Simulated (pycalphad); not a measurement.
Computed with pycalphad from the COST 507 light-alloy database (1999), at 1 atm. The database dates from 1999; later assessments differ in places, in temperatures and in the compounds included.

Q: How does the equilibrium phase assembly of Al-8.317Si-4.381C (wt.%) change on cooling from 1850 K to 500 K?

A: 
```json
[
 {"T (K)": "1547.8", "phases above": "AL4C3 + liquid", "phases below": "AL4C3 + AL8SIC7 + liquid"},
 {"T (K)": "1458.3", "phases above": "AL4C3 + AL8SIC7 + liquid", "phases below": "AL8SIC7 + liquid"},
 {"T (K)": "881.0", "phases above": "AL8SIC7 + liquid", "phases below": "AL8SIC7 + fcc + liquid"},
 {"T (K)": "877.7", "phases above": "AL8SIC7 + fcc + liquid", "phases below": "AL4SIC4 + fcc + liquid"},
 {"T (K)": "850.1", "phases above": "AL4SIC4 + fcc + liquid", "phases below": "AL4SIC4 + diamond (Si) + fcc"},
 {"T (K)": "698 ± 1", "phases above": "AL4SIC4 + diamond (Si) + fcc", "phases below": "AL8SIC7 + diamond (Si) + fcc"}
]
```
Changes were sought between steps of 75 K, so a narrower field can be missed. At the top of the range, 1850 K, the alloy is not yet fully liquid: it holds liquid + AL4C3.

Database names, with the compositions (at.%) that they take in these runs: AL4C3: Al 57 C 43 Si 0; AL8SIC7: Al 50 C 44 Si 6; AL4SIC4: Al 44 C 44 Si 11.
